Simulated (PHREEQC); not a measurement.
Consider water at 25 °C with 0.15 mol/kgw Pb(NO3)2, 0.00018 mol/kgw ZnCl2, 3.2e-05 mol/kgw H2SO4 and 0.0013 mol/kgw Na2SO4. Closed to the air; pH follows from the charge balance.

Equilibrium calculation in PHREEQC: ion-association model, phreeqc.dat.

Each row changes one thing in this solution. This is a speciation only: nothing precipitates in the calculation.

| case | pH | ionic strength (mol/kgw) | NO3- (mol/kgw) | SO4-2 (mol/kgw) | Cl- (mol/kgw) | HSO4- (mol/kgw) | SI of Zn(OH)2(e) (Zn(OH)2) |
|---|---|---|---|---|---|---|---|
| as made | 4.06 | 0.311 | 0.230 | 0.000335 | 0.000195 | 9.64e-7 | -7.73 |
| ZnCl2 from 0.00018 to 0.0009 mol/kgw | 4.06 | 0.312 | 0.231 | 0.000336 | 0.000976 | 9.63e-7 | -7.03 |
| Na2SO4 left out | 4.05 | 0.310 | 0.230 | 8.02e-6 | 0.000194 | 2.33e-8 | -7.74 |
| diluted 10-fold with water | 4.77 | 0.0403 | 0.0276 | 5.03e-5 | 2.91e-5 | 4.85e-8 | -7.01 |
| Pb(NO3)2 replaced by Sr(NO3)2 at the same molality | 4.31 | 0.451 | 0.300 | 0.000536 | 0.000360 | 7.41e-7 | -7.28 |
| Pb(NO3)2 replaced by KNO3 at the same molality | 4.30 | 0.154 | 0.150 | 0.000998 | 0.000360 | 2.06e-6 | -7.15 |
| temperature from 25 to 30 °C | 4.06 | 0.312 | 0.231 | 0.000339 | 0.000185 | 1.08e-6 | -7.74 |

Complexes and solids missing from the database can't appear. Some of these states are supersaturated (in Anglesite, Celestite, for instance).
